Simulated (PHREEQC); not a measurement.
PHREEQC input (ion-association model, wateq4f.dat):

```
SOLUTION_MASTER_SPECIES
  An  An-  0  An  62.0  # stands for a non-complexing anion
SOLUTION_SPECIES
  An- = An-
    -log_k 0
    -gamma 3.0 0
PHASES
  Fix_H+
    H+ = H+
    -log_k 0
SOLUTION 1
  temp 25
  units mmol/kgw
  pH 7 charge
  F 0.49
  Na 100.49
  Cl 0.007
  Cd 0.0035
  An 100
END
SELECTED_OUTPUT 1
  -reset false
  -pH true
  -pe true
  -ionic_strength true
  -water true
  -totals Cd Cl F Na
  -molalities Hfo_wOH Hfo_wOH2+ Hfo_wO- Hfo_sOH Hfo_sOH2+ Hfo_sO- Hfo_sOCd+ Hfo_wOCd+ Hfo_wF Hfo_wOHF-
  -saturation_indices Cd(OH)2 CdOHCl Halite CdF2
USER_PUNCH 1
  -headings sigma psi
  10 PUNCH EDL("sigma", "Hfo"), EDL("psi", "Hfo")
PRINT
  -reset false
USE solution 1
SURFACE 1
  Hfo_wOH 0.000337079 600 0.15
  Hfo_sOH 8.42697e-06
EQUILIBRIUM_PHASES 1
  Fix_H+ -4 HAn 10
    -force_equality true
  O2(g) -0.68 10
END
# ... the last block is repeated for the other 16 points of pH, with NaOH or the acid as the point needs
```

Selected output (columns that matter, 15 of 17 rows; pH added in front):

```
pH	mu	Cd	F	Na	m_Hfo_wOH	m_Hfo_wOH2+	m_Hfo_wO-	m_Hfo_sOH	si_Cd(OH)2	si_CdOHCl	si_Halite	si_CdF2	sigma	psi
4	0.1007	3.4998e-06	0.00035081	0.10049	1.0895e-05	0.00018698	1.4543e-08	4.6395e-07	-11.54	-10.68	-7.9586	-10.171	0.19667	0.12159
4.38	0.10062	3.4991e-06	0.00035617	0.10049	2.1508e-05	0.00018168	5.8331e-08	8.9167e-07	-10.78	-10.3	-7.9586	-10.107	0.18063	0.11732
4.75	0.10058	3.4957e-06	0.00036674	0.10049	3.8758e-05	0.00017487	1.9679e-07	1.5267e-06	-10.04	-9.9304	-7.9585	-10.061	0.16097	0.11155
5.12	0.10056	3.4792e-06	0.00038157	0.10049	6.3774e-05	0.00016431	5.6703e-07	2.3446e-06	-9.302	-9.5624	-7.9585	-10.019	0.13849	0.10405
5.88	0.10053	3.1037e-06	0.0004189	0.10049	0.00013382	0.00012898	3.1808e-06	4.0432e-06	-7.8316	-8.8521	-7.9585	-9.9814	0.092448	0.084357
6.25	0.10052	2.3347e-06	0.00043694	0.10049	0.00016998	0.00010788	6.1357e-06	4.3574e-06	-7.2153	-8.6058	-7.9585	-10.068	0.072827	0.073203
6.62	0.1005	1.2478e-06	0.00045295	0.10049	0.00020185	8.7463e-05	1.0672e-05	4.1846e-06	-6.7475	-8.5079	-7.9585	-10.308	0.055439	0.06112
7	0.1005	4.4074e-07	0.00046636	0.10049	0.00022686	6.9559e-05	1.6949e-05	3.9378e-06	-6.4395	-8.5799	-7.9584	-10.735	0.039519	0.047526
7.38	0.10049	1.1533e-07	0.0004762	0.10049	0.00024312	5.5811e-05	2.4261e-05	3.8582e-06	-6.262	-8.7824	-7.9584	-11.299	0.025108	0.032482
7.75	0.10048	2.7087e-08	0.00048244	0.10049	0.00025184	4.5983e-05	3.1598e-05	3.8577e-06	-6.1517	-9.0421	-7.9584	-11.918	0.012131	0.016477
8.12	0.10048	6.0163e-09	0.00048608	0.1005	0.00025567	3.8568e-05	3.8827e-05	3.8588e-06	-6.0665	-9.3269	-7.9584	-12.566	-0.00036595	-0.00050562
8.88	0.1005	2.7228e-10	0.00048905	0.10053	0.00025398	2.6691e-05	5.5365e-05	3.7958e-06	-5.9018	-9.9222	-7.9583	-13.916	-0.028405	-0.036178
9.25	0.10053	6.4479e-11	0.00048952	0.10056	0.00024886	2.1425e-05	6.6219e-05	3.7141e-06	-5.8057	-10.196	-7.9581	-14.559	-0.045478	-0.052943
9.62	0.10057	1.7027e-11	0.00048975	0.10061	0.00023989	1.6386e-05	8.0458e-05	3.5778e-06	-5.689	-10.449	-7.958	-15.182	-0.066219	-0.068884
10	0.10065	5.4252e-12	0.00048987	0.10071	0.00022541	1.1665e-05	9.9784e-05	3.3606e-06	-5.5412	-10.682	-7.9576	-15.794	-0.092264	-0.084233
```
